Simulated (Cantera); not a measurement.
Cantera run:

```python
import numpy as np
import cantera as ct

gas_names = """
    H HO2 H2 H2O H2O2 O OH O2 O3 Si SiH SiH2 SiH3 SiH4 SiO SiO2 Si2 Si3
""".split()
cond_names = """
    H2O(s) H2O(L) Si(cr) Si(L) SiO2(Lqz) SiO2(hqz) SiO2(L)
""".split()


# ... load() reads the species with a 1 bar reference pressure and builds the phases ...
atoms = {
    'SiH4': {'Si': 1, 'H': 4},
    'O3': {'O': 3},
    'H2': {'H': 2},
}
top_T = {}  # K; cautious upper limits of use, not melting points


# ... equilibrate(T, P, feed) seeds the gas with the atoms and calls Mixture.equilibrate('TP', solver="vcs", rtol=1e-11, max_steps=5000) ...
results = []
P = 560  # Pa
for T in [1073, 1173, 1273, 1373, 1473, 1573, 1673, 1773, 1873, 1973, 2073]:
    for m in [6.7, 8.1, 9.8, 12, 14, 17, 21, 25, 30, 37, 44]:
        feed = {'SiH4': 1, 'O3': 0.11, 'H2': m}  # mol
        mix = equilibrate(T, P, feed)
        results.append((T, P, feed, dict(zip(mix.species_names, mix.species_moles))))

for T, P, feed, n in results:
    print(f"{T:7g} {feed['H2']:10.4g}  " + (" + ".join(c for c in cond_names if n.get(c, 0) > 1e-12) or "gas only"))
```

It prints:

```
   1073        6.7  Si(cr) + SiO2(hqz)
   1073        8.1  Si(cr) + SiO2(hqz)
   1073        9.8  Si(cr) + SiO2(hqz)
   1073         12  Si(cr) + SiO2(hqz)
   1073         14  Si(cr) + SiO2(hqz)
   1073         17  Si(cr) + SiO2(hqz)
   1073         21  Si(cr) + SiO2(hqz)
   1073         25  Si(cr) + SiO2(hqz)
   1073         30  Si(cr) + SiO2(hqz)
   1073         37  Si(cr) + SiO2(hqz)
   1073         44  Si(cr) + SiO2(hqz)
   1173        6.7  Si(cr) + SiO2(hqz)
   1173        8.1  Si(cr) + SiO2(hqz)
   1173        9.8  Si(cr) + SiO2(hqz)
   1173         12  Si(cr) + SiO2(hqz)
   1173         14  Si(cr) + SiO2(hqz)
   1173         17  Si(cr) + SiO2(hqz)
   1173         21  Si(cr) + SiO2(hqz)
   1173         25  Si(cr) + SiO2(hqz)
   1173         30  Si(cr) + SiO2(hqz)
   1173         37  Si(cr) + SiO2(hqz)
   1173         44  Si(cr) + SiO2(hqz)
   1273        6.7  Si(cr) + SiO2(hqz)
   1273        8.1  Si(cr) + SiO2(hqz)
   1273        9.8  Si(cr) + SiO2(hqz)
   1273         12  Si(cr) + SiO2(hqz)
   1273         14  Si(cr) + SiO2(hqz)
   1273         17  Si(cr) + SiO2(hqz)
   1273         21  Si(cr) + SiO2(hqz)
   1273         25  Si(cr) + SiO2(hqz)
   1273         30  Si(cr) + SiO2(hqz)
   1273         37  Si(cr) + SiO2(hqz)
   1273         44  Si(cr) + SiO2(hqz)
   1373        6.7  Si(cr) + SiO2(hqz)
   1373        8.1  Si(cr) + SiO2(hqz)
   1373        9.8  Si(cr) + SiO2(hqz)
   1373         12  Si(cr) + SiO2(hqz)
   1373         14  Si(cr) + SiO2(hqz)
   1373         17  Si(cr) + SiO2(hqz)
   1373         21  Si(cr) + SiO2(hqz)
   1373         25  Si(cr) + SiO2(hqz)
   1373         30  Si(cr) + SiO2(hqz)
   1373         37  Si(cr) + SiO2(hqz)
   1373         44  Si(cr)
   1473        6.7  Si(cr)
   1473        8.1  Si(cr)
   1473        9.8  Si(cr)
   1473         12  Si(cr)
   1473         14  Si(cr)
   1473         17  Si(cr)
   1473         21  Si(cr)
   1473         25  Si(cr)
   1473         30  Si(cr)
   1473         37  Si(cr)
   1473         44  Si(cr)
   1573        6.7  Si(cr)
   1573        8.1  Si(cr)
   1573        9.8  Si(cr)
   1573         12  Si(cr)
   1573         14  Si(cr)
   1573         17  Si(cr)
   1573         21  Si(cr)
   1573         25  Si(cr)
   1573         30  Si(cr)
   1573         37  Si(cr)
   1573         44  Si(cr)
   1673        6.7  Si(cr)
   1673        8.1  Si(cr)
   1673        9.8  Si(cr)
   1673         12  Si(cr)
   1673         14  Si(cr)
   1673         17  Si(cr)
   1673         21  Si(cr)
   1673         25  Si(cr)
   1673         30  Si(cr)
   1673         37  Si(cr)
   1673         44  Si(cr)
   1773        6.7  Si(L)
   1773        8.1  Si(L)
   1773        9.8  Si(L)
   1773         12  Si(L)
   1773         14  Si(L)
   1773         17  Si(L)
   1773         21  Si(L)
   1773         25  Si(L)
   1773         30  Si(L)
   1773         37  Si(L)
   1773         44  Si(L)
   1873        6.7  Si(L)
   1873        8.1  Si(L)
   1873        9.8  Si(L)
   1873         12  Si(L)
   1873         14  Si(L)
   1873         17  Si(L)
   1873         21  Si(L)
   1873         25  Si(L)
   1873         30  Si(L)
   1873         37  Si(L)
   1873         44  Si(L)
   1973        6.7  Si(L)
   1973        8.1  Si(L)
   1973        9.8  Si(L)
   1973         12  Si(L)
   1973         14  Si(L)
   1973         17  Si(L)
   1973         21  Si(L)
   1973         25  Si(L)
   1973         30  Si(L)
   1973         37  Si(L)
   1973         44  Si(L)
   2073        6.7  Si(L)
   2073        8.1  Si(L)
   2073        9.8  Si(L)
   2073         12  Si(L)
   2073         14  Si(L)
   2073         17  Si(L)
   2073         21  Si(L)
   2073         25  Si(L)
   2073         30  Si(L)
   2073         37  gas only
   2073         44  gas only
```

Cantera equilibrium calculation (NASA polynomials, part measured and part estimated; ideal gas, pure solids and liquids). Mutual solubility and eutectic melting of coexisting phases are not modelled. The tables hold silica as quartz up to 1696 K and as liquid above; real silica turns to tridymite and cristobalite and melts near 1996 K.
